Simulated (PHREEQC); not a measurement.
Polishing slurry liquid: an equilibrium model

Dissolve 0.0029 mol/kgw H2SO4 and 0.29 mol/kgw Al(NO3)3 at 40 °C. Closed to the air; pH follows from the charge balance.

All values are PHREEQC results (ion-association model, phreeqc.dat), not measurements.

### Question
Give the saturation index SI = log(IAP/K) of Gibbsite (Al(OH)3), Al(OH)3(a) (Al(OH)3), before anything precipitates. Which could form?

### Answer
Gibbsite -2.13; Al(OH)3(a) -4.69. All of them are undersaturated. (pH 2.34.)

Caution: at this ionic strength the ion-association model is outside its range; a Pitzer model would be the better tool where its parameters exist. Constants without temperature data keep their 25 °C values here.

A positive SI says that a solid can form, not how fast.
